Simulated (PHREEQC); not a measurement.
Brine

Solution (25 °C): 2.1 mol/kgw MgCl2, 0.019 mol/kgw K2SO4 and 0.1 mol/kgw KBr. Closed to the air; pH follows from the charge balance.

The numbers come from PHREEQC with the Pitzer model, pitzer.dat.

**Question.** Give the saturation index SI = log(IAP/K) of Kieserite (MgSO4:H2O), Arcanite (K2SO4), Bischofite (MgCl2:6H2O), Schoenite (K2Mg(SO4)2:6H2O), MgCl2_4H2O (MgCl2:4H2O), before anything precipitates. Which could form?

**Answer.** Kieserite -2.91; Arcanite -3.84; Bischofite -3.32; Schoenite -4.97; MgCl2_4H2O -5.54. All of them are undersaturated.
